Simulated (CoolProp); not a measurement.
The fluid at 298.15 K and 1.38 MPa flows at 24 m/s in a round tube of 1 mm bore and 15 µm roughness, fully developed (64/Re and Nu = 3.66 if laminar; Colebrook and Gnielinski if turbulent). The same conditions are run with several fluids, on thermodynamics alone (safety and materials aside).

Computed with CoolProp (reference Helmholtz-energy equation of state of each fluid (methane: Setzmann 1991; ethane: Bücker 2006; sulfur hexafluoride: Guder 2009; CF4 (R14): Platzer 1990; CHF3 (R23): Penoncello 2003)). The equations of Platzer and Polt are older, rougher fits.

Rank methane, ethane, sulfur hexafluoride, CF4 (R14), CHF3 (R23) by Reynolds number, highest first.

sulfur hexafluoride (150000), CHF3 (R23) (69700), CF4 (R14) (68900), ethane (46500), methane (19300)

| fluid | Darcy friction factor | pressure drop (Pa/m) | heat-transfer coefficient (W/(m² K)) | mass flow (kg/h) |
|---|---|---|---|---|
| methane | 0.0460 | 121000 | 3320 | 0.621 |
| ethane | 0.0447 | 243000 | 5380 | 1.28 |
| sulfur hexafluoride | 0.0440 | 1250000 | 11000 | 6.71 |
| CF4 (R14) | 0.0444 | 659000 | 5710 | 3.50 |
| CHF3 (R23) | 0.0444 | 561000 | 5550 | 2.98 |

Transport values come from each fluid's own correlations; those of CF4 (R14) are estimates that may be off by 10 % or more.
